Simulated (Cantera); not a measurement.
# Dilute partial oxidation

An isothermal, constant-pressure homogeneous reactor starts with 0.328 % C2H6, 0.328 % O2, 99.3 % N2, at 975 K and 5.00 bar.

Cantera simulation using GRI-Mech 3.0 (53 species, 325 reactions); the numbers are that mechanism's predictions, not measurements. Below about 1000 K GRI-Mech 3.0 lacks low-temperature oxidation paths.

| t (s) | x C2H6 | x O2 | x CH2CO | x CH3 | x CO |
|---|---|---|---|---|---|
| 2.00e-6 | 0.00328 | 0.00328 | <1e-12 | 5.06e-12 | <1e-12 |
| 2.00e-5 | 0.00328 | 0.00328 | <1e-12 | 5.02e-11 | <1e-12 |
| 0.000200 | 0.00328 | 0.00328 | <1e-12 | 4.63e-10 | <1e-12 |
| 0.00200 | 0.00328 | 0.00328 | <1e-12 | 2.32e-9 | <1e-12 |
| 0.0200 | 0.00328 | 0.00328 | <1e-12 | 2.47e-9 | 1.48e-12 |
| 0.200 | 0.00327 | 0.00328 | 1.85e-10 | 1.27e-9 | 3.98e-9 |
| 2.00 | 0.000142 | 1.20e-5 | 6.04e-5 | 5.32e-8 | 0.00231 |
| 20.0 | 8.17e-5 | 2.42e-8 | 9.83e-6 | 2.58e-9 | 0.00238 |
| 200 | 5.49e-5 | <1e-12 | 5.74e-9 | 1.55e-9 | 0.00238 |
x: mole fraction; the columns are a selection and need not sum to one.

Equilibrium at this temperature and pressure: C2H6 2.94e-10, O2 <1e-12, CH2CO 2.83e-12, CH3 1.26e-11, CO 0.00628 (gas phase only).
